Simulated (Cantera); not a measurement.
Cantera with NASA thermochemical tables; ideal gases at 1 bar, condensed phases pure. Values are per mole of reaction as written; species without (g) are pure solids or liquids, kept so even where they would boil at 1 bar.

CrN + 4 OH(g) = CrO3(g) + NO(g) + 4 H(g), with ΔH° = 630.3 kJ and ΔS° = 163.6 J/K at 300 K.

Task: How far is the shortcut ΔG° ≈ ΔH°(300 K) − T·ΔS°(300 K) from the full temperature-dependent value at 848, 898, 948, 998, 1048, 1098, 1148, 1198 K?

Result: 
| T (K) | shortcut (kJ) | full (kJ) | difference (kJ) | difference in log10 K |
|---|---|---|---|---|
| 848 | 491.5 | 488.0 | 3.5 | -0.22 |
| 898 | 483.3 | 479.1 | 4.3 | -0.25 |
| 948 | 475.2 | 470.1 | 5.0 | -0.28 |
| 998 | 467.0 | 461.1 | 5.9 | -0.31 |
| 1048 | 458.8 | 452.0 | 6.8 | -0.34 |
| 1098 | 450.6 | 442.9 | 7.8 | -0.37 |
| 1148 | 442.4 | 433.7 | 8.7 | -0.40 |
| 1198 | 434.2 | 424.5 | 9.8 | -0.43 |
The shortcut ignores the heat-capacity change of the reaction.
